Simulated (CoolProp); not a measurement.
A single-stage vapour-compression cycle with the fluid: evaporating at 194.15 K (dew point), condensing at 255.15 K (bubble point), superheat 10 K, subcooling 8 K, compressor efficiency 0.6, no pressure losses. The same conditions are run with several fluids, on thermodynamics alone (safety and materials aside).

Values from CoolProp's reference Helmholtz-energy equation of state of each fluid (C2F6 (R116): Lemmon 2006; ethane: Bücker 2006; CHF3 (R23): Penoncello 2003; R125: Lemmon 2005).

```tsv
fluid	cooling COP	pressure ratio	discharge temperature (K)	refrigerating effect (kJ/kg)	volumetric capacity (kJ/m³)
C2F6 (R116)	1.35	11.5	289.7	69.3	564
ethane	1.45	9.09	355.6	349	1070
CHF3 (R23)	1.42	12.3	380.1	173	894
R125	1.53	21.9	322.6	127	151
```
